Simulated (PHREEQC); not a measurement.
Predominance of Ag at 25 °C: total Ag 1e-05 mol/kgw, in an inert sodium salt; pH is set by adding NaOH or an inert acid, and the ionic strength runs from 0.10 to 0.24 mol/kgw over the map. No CO2 enters from the air. The second axis is pe, inside the stability field of water, with full redox equilibrium. Solids allowed: Ag2O, AgMetal. Others were left out.  Each point names the form that holds most of the Ag.

The numbers come from PHREEQC with the ion-association model, wateq4f.dat.

Q: Which form predominates at each of these points? (1) pH 1, pe 3 (Eh 0.18 V); (2) pH 3, pe 16 (Eh 0.95 V); (3) pH 2, pe 10 (Eh 0.59 V); (4) pH 3, pe 7 (Eh 0.41 V).

A: (1) AgMetal (solid); (2) Ag+; (3) Ag+; (4) AgMetal (solid).

Phases and species missing from the database can't appear, and slow reactions may keep a real system off this map.
